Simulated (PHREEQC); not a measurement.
PHREEQC input (ion-association model, wateq4f.dat):

```
SOLUTION 1
  temp 25
  units mol/kgw
  pH 7 charge
  S(6) 0.06
  Ni 0.06
  C(4) 0.00018
  Na 0.25018
  Cl 0.25
END
```

Output (species under 1e-08 mol/kgw left out):

```
Initial solution 1.

-----------------------------Solution composition------------------------------

	Elements           Molality       Moles

	C(4)              1.800e-04   1.800e-04
	Cl                2.500e-01   2.500e-01
	Na                2.502e-01   2.502e-01
	Ni                6.000e-02   6.000e-02
	S(6)              6.000e-02   6.000e-02

----------------------------Description of solution----------------------------

                                       pH  =   5.902      Charge balance
                                       pe  =   4.000
                        Activity of water  =   0.990
                 Ionic strength (mol/kgw)  =   3.925e-01
                       Mass of water (kg)  =   1.000e+00
                 Total alkalinity (eq/kg)  =   1.800e-04
                       Total CO2 (mol/kg)  =   1.800e-04
                       Temperature (°C)  =  25.00
                  Electrical balance (eq)  =   1.102e-14
 Percent error, 100*(Cat-|An|)/(Cat+|An|)  =   0.00
                               Iterations  =  10
                                  Total H  = 1.110125e+02
                                  Total O  = 5.574670e+01

----------------------------Distribution of species----------------------------

                                               Log       Log       Log    mole V
   Species          Molality    Activity  Molality  Activity     Gamma  cm³/mol

   H+              1.621e-06   1.253e-06    -5.790    -5.902    -0.112      0.00
   OH-             1.213e-08   7.912e-09    -7.916    -8.102    -0.186     (0)
   H2O             5.551e+01   9.900e-01     1.744    -0.004     0.000     18.07
C(4)          1.800e-04
   NiCO3           5.483e-05   6.002e-05    -4.261    -4.222     0.039     (0)
   CO2             5.338e-05   5.843e-05    -4.273    -4.233     0.039     (0)
   NiHCO3+         4.087e-05   2.985e-05    -4.389    -4.525    -0.136     (0)
   HCO3-           2.910e-05   2.054e-05    -4.536    -4.687    -0.151     (0)
   NaHCO3          1.814e-06   1.985e-06    -5.741    -5.702     0.039     (0)
Cl            2.500e-01
   Cl-             2.399e-01   1.585e-01    -0.620    -0.800    -0.180     (0)
   NiCl+           5.739e-03   4.192e-03    -2.241    -2.378    -0.136     (0)
   NiCl2           2.204e-03   2.413e-03    -2.657    -2.617     0.039     (0)
Na            2.502e-01
   Na+             2.404e-01   1.719e-01    -0.619    -0.765    -0.146     (0)
   NaSO4-          9.733e-03   6.869e-03    -2.012    -2.163    -0.151     (0)
   NaHCO3          1.814e-06   1.985e-06    -5.741    -5.702     0.039     (0)
Ni            6.000e-02
   Ni+2            3.698e-02   1.053e-02    -1.432    -1.978    -0.546     (0)
   NiSO4           1.496e-02   1.637e-02    -1.825    -1.786     0.039     (0)
   NiCl+           5.739e-03   4.192e-03    -2.241    -2.378    -0.136     (0)
   NiCl2           2.204e-03   2.413e-03    -2.657    -2.617     0.039     (0)
   NiCO3           5.483e-05   6.002e-05    -4.261    -4.222     0.039     (0)
   NiHCO3+         4.087e-05   2.985e-05    -4.389    -4.525    -0.136     (0)
   Ni(SO4)2-2      2.462e-05   7.010e-06    -4.609    -5.154    -0.546     (0)
   NiOH+           1.572e-06   1.149e-06    -5.803    -5.940    -0.136     (0)
S(6)          6.000e-02
   SO4-2           3.526e-02   7.974e-03    -1.453    -2.098    -0.646     (0)
   NiSO4           1.496e-02   1.637e-02    -1.825    -1.786     0.039     (0)
   NaSO4-          9.733e-03   6.869e-03    -2.012    -2.163    -0.151     (0)
   Ni(SO4)2-2      2.462e-05   7.010e-06    -4.609    -5.154    -0.546     (0)
   HSO4-           1.423e-06   9.712e-07    -5.847    -6.013    -0.166     (0)

------------------------------Saturation indices-------------------------------

  Phase               SI** log IAP   log K(298 K,   1 atm)

  Bunsenite        -2.63      9.82   12.45  NiO
  CO2(g)           -2.77     -4.23   -1.47  CO2
  H2(g)           -19.80    -22.95   -3.15  H2
  H2O(g)           -1.51     -0.00    1.51  H2O
  Halite           -3.15     -1.56    1.58  NaCl
  Mirabilite       -2.56     -3.67   -1.11  Na2SO4:10H2O
  Morenosite       -1.75     -4.11   -2.36  NiSO4:7H2O
  Nahcolite        -4.90     -5.45   -0.55  NaHCO3
  Natron           -9.38    -10.69   -1.31  Na2CO3:10H2O
  Ni(OH)2          -0.98      9.82   10.80  Ni(OH)2
  Ni4(OH)6SO4      -6.62     25.38   32.00  Ni4(OH)6SO4
  O2(g)           -43.59    -46.48   -2.89  O2
  Retgersite       -2.06     -4.10   -2.04  NiSO4:6H2O
  Thenardite       -3.45     -3.63   -0.18  Na2SO4
  Thermonatrite   -10.77    -10.65    0.12  Na2CO3:H2O
  Trona           -15.31    -16.10   -0.80  NaHCO3:Na2CO3:2H2O

**For a gas, SI = log10(fugacity). Fugacity = pressure * phi / 1 atm.
  For ideal gases, phi = 1.
```

This is a speciation only: nothing precipitates in the calculation. Species that the database lacks are ignored. Rows of some solids may be left out of the saturation table. The pe isn't typed and stays at its default of 4, so the indices of metals, sulfur and redox gases mean little.
